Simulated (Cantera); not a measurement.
Charge: 1 mol acetone, 0.45 mol CO2, 0.11 mol H2O, at 775 K and 78.0 bar.

Cantera equilibrium calculation (NASA polynomials, part measured and part estimated; ideal gas, pure solids and liquids). Candidate condensed phases: C, C6H6, C7H8, C8H18, H2O; 110 gas species. The feed counts by its element totals alone. The ideal-gas law is rough above about 30 bar. Kinetics and transport are ignored.

Base state: H2O 0.467, CH4 0.336, CO2 0.148, H2 0.0459, CO 0.00289, C2H6 3.48e-5 (mole fractions); condensed: C(graphite).

### Question
What changes in the equilibrium state with this change: acetone replaced by C6H6?

### Answer
| species | before | after |
|---|---|---|
| CH4 | 0.336 | 0.524 |
| H2O | 0.467 | 0.360 |
| H2 | 0.0459 | 0.0573 |
| CO2 | 0.148 | 0.0568 |
| C2H6 | 3.48e-5 | 6.77e-5 |
| CO | 0.00289 | 0.00179 |
| C(graphite), mol | 2.17 | 5.21 |

### Question
What changes in the equilibrium state with this change: temperature from 775 K to 2023.15 K?

### Answer
```tsv
species	before	after
H2	0.0459	0.591
CO	0.00289	0.395
CH4	0.336	0.0109
H2O	0.467	0.00195
CO2	0.148	0.000279
C2H2 (acetylene)	<1e-9	0.000528
H	<1e-9	0.000165
CH3	<1e-9	6.01e-5
C(graphite), mol	2.17	1.39
```

### Question
What changes in the equilibrium state with this change: temperature from 775 K to 2350 K?

### Answer
```tsv
species	before	after
H2	0.0459	0.595
CO	0.00289	0.394
CH4	0.336	0.00537
H2O	0.467	0.000661
CO2	0.148	7.60e-5
C2H2 (acetylene)	<1e-9	0.00328
H	<1e-9	0.00109
C(graphite), mol	2.17	1.38
```
